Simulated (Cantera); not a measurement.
**Adiabatic ignition**

An adiabatic, constant-volume homogeneous reactor starts with C2H4 : O2 : N2 = 1 : 1.3 : 4.9 (molar parts), equivalence ratio 2.3, at 1223 K and 1000000 Pa.

Detailed kinetics in Cantera: GRI-Mech 3.0 (53 species, 325 reactions). GRI-Mech 3.0 was tuned for natural gas; its chemistry of ethylene as a main component is partial and can be far from experiment.

```tsv
t (s)	T (K)	P (bar)	x C2H4	x O2	x NO	x NO2	x CH2CO	x CH2O	x N2O
4.00e-6	1223	10.0	0.139	0.181	<1e-12	<1e-12	2.60e-11	1.79e-11	<1e-12
1.10e-5	1223	10.0	0.139	0.181	<1e-12	<1e-12	1.01e-10	6.89e-11	<1e-12
3.01e-5	1223	10.00	0.139	0.181	<1e-12	<1e-12	4.68e-10	3.22e-10	<1e-12
8.26e-5	1223	10.00	0.139	0.181	<1e-12	<1e-12	2.87e-9	1.99e-9	<1e-12
0.000227	1223	10.00	0.139	0.181	<1e-12	<1e-12	4.36e-8	3.03e-8	<1e-12
0.000622	2863	29.1	<1e-12	3.11e-6	0.000219	2.90e-9	1.01e-10	4.09e-7	4.71e-8
0.00171	2864	29.1	<1e-12	3.14e-6	0.000130	1.73e-9	9.25e-11	4.09e-7	3.28e-8
0.00469	2864	29.1	<1e-12	3.14e-6	0.000130	1.73e-9	9.25e-11	4.09e-7	3.28e-8
0.0129	2864	29.1	<1e-12	3.14e-6	0.000130	1.73e-9	9.25e-11	4.09e-7	3.28e-8
0.0353	2864	29.1	<1e-12	3.14e-6	0.000130	1.73e-9	9.25e-11	4.09e-7	3.28e-8
0.0968	2864	29.1	<1e-12	3.14e-6	0.000130	1.73e-9	9.25e-11	4.09e-7	3.28e-8
0.266	2864	29.1	<1e-12	3.14e-6	0.000130	1.73e-9	9.25e-11	4.09e-7	3.28e-8
0.729	2864	29.1	<1e-12	3.14e-6	0.000130	1.73e-9	9.25e-11	4.09e-7	3.28e-8
2.00	2864	29.1	<1e-12	3.14e-6	0.000130	1.73e-9	9.25e-11	4.09e-7	3.28e-8
```
x: mole fraction; the columns are a selection and need not sum to one.

| Quantity | Result |
|---|---|
| time of steepest temperature rise | 0.522 ms |
| temperature at 2.00 s | 2864 K |
| equilibrium temperature | 2864 K |
| x(C2H4) at 2.00 s | <1e-12 (gas-phase equilibrium <1e-12) |
| x(O2) at 2.00 s | 3.14e-6 (gas-phase equilibrium 3.14e-6) |
| x(NO) at 2.00 s | 0.000130 (gas-phase equilibrium 0.000130) |
